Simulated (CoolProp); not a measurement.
The fluid at 298.15 K and 0.0345 MPa is compressed adiabatically to 0.206 MPa with isentropic efficiency 0.6. The same conditions are run with several fluids, on thermodynamics alone (safety and materials aside).

Values from CoolProp's reference Helmholtz-energy equation of state of each fluid (R1224YDZ: Akasaka 2023; R1234ze(E): Thol 2016; R22: Kamei 1995; C2F6 (R116): Lemmon 2006; ethane: Bücker 2006).

### Question
Rank R1224YDZ, R1234ze(E), R22, C2F6 (R116), ethane by work (kJ/kg), highest first.

### Answer
ethane (280), R22 (96.4), R1234ze(E) (68.6), C2F6 (R116) (56.9), R1224YDZ (51.7)

```json
[
 {"fluid": "R1224YDZ", "final temperature (K)": "364.1", "final density (kg/m³)": "10.5"},
 {"fluid": "R1234ze(E)", "final temperature (K)": "373.4", "final density (kg/m³)": "7.74"},
 {"fluid": "R22", "final temperature (K)": "432.4", "final density (kg/m³)": "5.00"},
 {"fluid": "C2F6 (R116)", "final temperature (K)": "368.1", "final density (kg/m³)": "9.38"},
 {"fluid": "ethane", "final temperature (K)": "436.4", "final density (kg/m³)": "1.71"}
]
```
